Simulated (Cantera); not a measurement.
Cantera run:

```python
import numpy as np
import cantera as ct

gas_names = [...]  # 123 gases of nasa_gas.yaml made of C, H, O, Si
cond_names = """
    C(gr) C6H6(L) C7H8(L) C8H18(L),n-octa H2O(s) H2O(L) Si(cr) Si(L) SiC(b) SiO2(Lqz) SiO2(hqz) SiO2(L)
""".split()


# ... load() reads the species with a 1 bar reference pressure and builds the phases ...
atoms = {
    'SiC': {'Si': 1, 'C': 1},
    'CO2': {'C': 1, 'O': 2},
    'H2': {'H': 2},
}
top_T = {'C(gr)': 4500, 'SiC(b)': 3050}  # K; cautious upper limits of use, not melting points


# ... equilibrate(T, P, feed) seeds the gas with the atoms and calls Mixture.equilibrate('TP', solver="vcs", rtol=1e-11, max_steps=5000) ...
results = []
P = 310000  # Pa
for T in [1225, 1300, 1375, 1450, 1525, 1600, 1675, 1750, 1825, 1900]:
    for m in [0.33, 0.67, 1, 1.4, 1.7, 2, 2.4, 2.7, 3]:
        feed = {'SiC': 1, 'CO2': m, 'H2': 260}  # mol
        mix = equilibrate(T, P, feed)
        results.append((T, P, feed, dict(zip(mix.species_names, mix.species_moles))))

for T, P, feed, n in results:
    print(f"{T:7g} {feed['CO2']:10.4g}  " + (" + ".join(c for c in cond_names if n.get(c, 0) > 1e-12) or "gas only"))
```

Result:

```
   1225       0.33  SiC(b) + SiO2(hqz)
   1225       0.67  SiC(b) + SiO2(hqz)
   1225          1  SiC(b) + SiO2(hqz)
   1225        1.4  SiO2(hqz)
   1225        1.7  SiO2(hqz)
   1225          2  SiO2(hqz)
   1225        2.4  SiO2(hqz)
   1225        2.7  SiO2(hqz)
   1225          3  SiO2(hqz)
   1300       0.33  SiC(b) + SiO2(hqz)
   1300       0.67  SiC(b) + SiO2(hqz)
   1300          1  SiC(b) + SiO2(hqz)
   1300        1.4  SiO2(hqz)
   1300        1.7  SiO2(hqz)
   1300          2  SiO2(hqz)
   1300        2.4  SiO2(hqz)
   1300        2.7  SiO2(hqz)
   1300          3  SiO2(hqz)
   1375       0.33  SiC(b) + SiO2(hqz)
   1375       0.67  SiC(b) + SiO2(hqz)
   1375          1  SiC(b) + SiO2(hqz)
   1375        1.4  SiO2(hqz)
   1375        1.7  SiO2(hqz)
   1375          2  SiO2(hqz)
   1375        2.4  SiO2(hqz)
   1375        2.7  SiO2(hqz)
   1375          3  SiO2(hqz)
   1450       0.33  SiC(b) + SiO2(hqz)
   1450       0.67  SiC(b) + SiO2(hqz)
   1450          1  SiC(b) + SiO2(hqz)
   1450        1.4  SiO2(hqz)
   1450        1.7  SiO2(hqz)
   1450          2  SiO2(hqz)
   1450        2.4  SiO2(hqz)
   1450        2.7  SiO2(hqz)
   1450          3  SiO2(hqz)
   1525       0.33  SiC(b) + SiO2(hqz)
   1525       0.67  SiC(b) + SiO2(hqz)
   1525          1  SiC(b) + SiO2(hqz)
   1525        1.4  SiC(b) + SiO2(hqz)
   1525        1.7  SiC(b) + SiO2(hqz)
   1525          2  SiO2(hqz)
   1525        2.4  SiO2(hqz)
   1525        2.7  SiO2(hqz)
   1525          3  SiO2(hqz)
   1600       0.33  SiC(b) + SiO2(hqz)
   1600       0.67  SiC(b) + SiO2(hqz)
   1600          1  SiC(b) + SiO2(hqz)
   1600        1.4  SiC(b) + SiO2(hqz)
   1600        1.7  SiC(b) + SiO2(hqz)
   1600          2  SiC(b) + SiO2(hqz)
   1600        2.4  SiO2(hqz)
   1600        2.7  SiO2(hqz)
   1600          3  SiO2(hqz)
   1675       0.33  SiC(b)
   1675       0.67  SiC(b) + SiO2(hqz)
   1675          1  SiC(b) + SiO2(hqz)
   1675        1.4  SiC(b) + SiO2(hqz)
   1675        1.7  SiC(b) + SiO2(hqz)
   1675          2  SiC(b) + SiO2(hqz)
   1675        2.4  SiC(b) + SiO2(hqz)
   1675        2.7  SiO2(hqz)
   1675          3  SiO2(hqz)
   1750       0.33  SiC(b)
   1750       0.67  SiC(b)
   1750          1  SiC(b)
   1750        1.4  SiC(b)
   1750        1.7  SiC(b) + SiO2(L)
   1750          2  SiC(b) + SiO2(L)
   1750        2.4  SiO2(L)
   1750        2.7  SiO2(L)
   1750          3  SiO2(L)
   1825       0.33  SiC(b)
   1825       0.67  SiC(b)
   1825          1  SiC(b)
   1825        1.4  SiC(b)
   1825        1.7  SiC(b)
   1825          2  gas only
   1825        2.4  SiO2(L)
   1825        2.7  SiO2(L)
   1825          3  SiO2(L)
   1900       0.33  SiC(b)
   1900       0.67  SiC(b)
   1900          1  SiC(b)
   1900        1.4  SiC(b)
   1900        1.7  SiC(b)
   1900          2  gas only
   1900        2.4  SiO2(L)
   1900        2.7  SiO2(L)
   1900          3  SiO2(L)
```

Equilibrium computed with Cantera from the NASA thermochemical tables; the gas is ideal and each condensed phase is pure. Mutual solubility and eutectic melting of coexisting phases are not modelled. The tables hold silica as quartz up to 1696 K and as liquid above; real silica turns to tridymite and cristobalite and melts near 1996 K.
